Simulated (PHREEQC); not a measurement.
PHREEQC input (ion-association model, phreeqc.dat):

```
SOLUTION 1
  temp 25
  units mol/kgw
  pH 7 charge
  Cl 0.52
  Zn 0.26
  B 4.4e-05
  S(6) 4.2e-05
  Fe(2) 4.2e-05
END
```

Output:

```
Initial solution 1.

-----------------------------Solution composition------------------------------

	Elements           Molality       Moles

	B                 4.400e-05   4.400e-05
	Cl                5.200e-01   5.200e-01
	Fe(2)             4.200e-05   4.200e-05
	S(6)              4.200e-05   4.200e-05
	Zn                2.600e-01   2.600e-01

----------------------------Description of solution----------------------------

                                       pH  =   4.780      Charge balance
                                       pe  =   4.000
    Specific Conductance (µS/cm,  25°C)  = 32900
                        Density (g/cm³)  =   1.02852
                               Volume (L)  =   1.00673
                        Activity of water  =   0.988
                 Ionic strength (mol/kgw)  =   6.487e-01
                       Mass of water (kg)  =   1.000e+00
                 Total alkalinity (eq/kg)  =   1.278e-16
                       Temperature (°C)  =  25.00
                  Electrical balance (eq)  =   1.261e-17
 Percent error, 100*(Cat-|An|)/(Cat+|An|)  =   0.00
                               Iterations  =   8
                                  Total H  = 1.110126e+02
                                  Total O  = 5.550654e+01

----------------------------Distribution of species----------------------------

                                               Log       Log       Log    mole V
   Species          Molality    Activity  Molality  Activity     Gamma  cm³/mol

   H+              2.195e-05   1.659e-05    -4.659    -4.780    -0.121      0.00
   OH-             9.848e-10   6.027e-10    -9.007    -9.220    -0.213     -2.67
   H2O             5.551e+01   9.881e-01     1.744    -0.005     0.000     18.07
B             4.400e-05
   H3BO3           4.400e-05   5.109e-05    -4.357    -4.292     0.065     39.23
   H2BO3-          2.380e-09   1.771e-09    -8.623    -8.752    -0.128     (0)
Cl            5.200e-01
   Cl-             4.387e-01   2.777e-01    -0.358    -0.556    -0.199     18.78
   ZnCl+           4.645e-02   2.934e-02    -1.333    -1.533    -0.200    -15.86
   ZnCl2           7.348e-03   8.531e-03    -2.134    -2.069     0.065    102.03
   ZnCl3-          4.209e-03   2.659e-03    -2.376    -2.575    -0.200     12.68
   ZnCl4-2         1.886e-03   3.700e-04    -2.724    -3.432    -0.707    150.18
   ZnOHCl          1.851e-05   2.149e-05    -4.733    -4.668     0.065     (0)
   FeCl+           4.478e-06   3.333e-06    -5.349    -5.477    -0.128     (0)
Fe(2)         4.200e-05
   Fe+2            3.752e-05   8.694e-06    -4.426    -5.061    -0.635    -20.73
   FeCl+           4.478e-06   3.333e-06    -5.349    -5.477    -0.128     (0)
   FeSO4           4.192e-09   4.867e-09    -8.378    -8.313     0.065     18.97
   FeOH+           2.460e-10   1.637e-10    -9.609    -9.786    -0.177     (0)
   FeHSO4+         7.134e-13   5.309e-13   -12.147   -12.275    -0.128     (0)
   Fe(OH)2         7.145e-17   8.296e-17   -16.146   -16.081     0.065     (0)
   Fe(OH)3-        2.758e-22   1.835e-22   -21.559   -21.736    -0.177     (0)
H(0)          3.358e-21
   H2              1.679e-21   1.950e-21   -20.775   -20.710     0.065     28.61
O(0)          0.000e+00
   O2              0.000e+00   0.000e+00   -51.035   -50.970     0.065     30.40
S(6)          4.200e-05
   ZnSO4           2.495e-05   2.897e-05    -4.603    -4.538     0.065     21.71
   SO4-2           1.704e-05   3.148e-06    -4.769    -5.502    -0.733     17.43
   HSO4-           6.825e-09   5.080e-09    -8.166    -8.294    -0.128     40.95
   FeSO4           4.192e-09   4.867e-09    -8.378    -8.313     0.065     18.97
   Zn(SO4)2-2      2.416e-09   7.413e-10    -8.617    -9.130    -0.513     -5.39
   FeHSO4+         7.134e-13   5.309e-13   -12.147   -12.275    -0.128     (0)
Zn            2.600e-01
   Zn+2            2.001e-01   3.925e-02    -0.699    -1.406    -0.707    -24.11
   ZnCl+           4.645e-02   2.934e-02    -1.333    -1.533    -0.200    -15.86
   ZnCl2           7.348e-03   8.531e-03    -2.134    -2.069     0.065    102.03
   ZnCl3-          4.209e-03   2.659e-03    -2.376    -2.575    -0.200     12.68
   ZnCl4-2         1.886e-03   3.700e-04    -2.724    -3.432    -0.707    150.18
   ZnSO4           2.495e-05   2.897e-05    -4.603    -4.538     0.065     21.71
   ZnOHCl          1.851e-05   2.149e-05    -4.733    -4.668     0.065     (0)
   ZnOH+           3.443e-06   2.562e-06    -5.463    -5.591    -0.128     (0)
   Zn(SO4)2-2      2.416e-09   7.413e-10    -8.617    -9.130    -0.513     -5.39
   Zn(OH)2         1.509e-09   1.752e-09    -8.821    -8.757     0.065     (0)
   Zn(OH)3-        4.432e-16   3.298e-16   -15.353   -15.482    -0.128     (0)
   Zn(OH)4-2       1.014e-23   3.113e-24   -22.994   -23.507    -0.513     (0)

------------------------------Saturation indices-------------------------------

  Phase               SI** log IAP   log K(298 K,   1 atm)

  H2(g)           -17.61    -20.71   -3.10  H2
  H2O(g)           -1.51     -0.01    1.50  H2O
  Melanterite      -8.39    -10.60   -2.21  FeSO4:7H2O
  O2(g)           -48.08    -50.97   -2.89  O2
  Zn(OH)2(e)       -3.36      8.14   11.50  Zn(OH)2

**For a gas, SI = log10(fugacity). Fugacity = pressure * phi / 1 atm.
  For ideal gases, phi = 1.
```

This is a speciation only: nothing precipitates in the calculation. Rows of some solids may be left out of the saturation table. The pe isn't typed and stays at its default of 4, so the indices of metals, sulfur and redox gases mean little. The printed conductance leaves out ions that have no diffusion coefficient in the database.
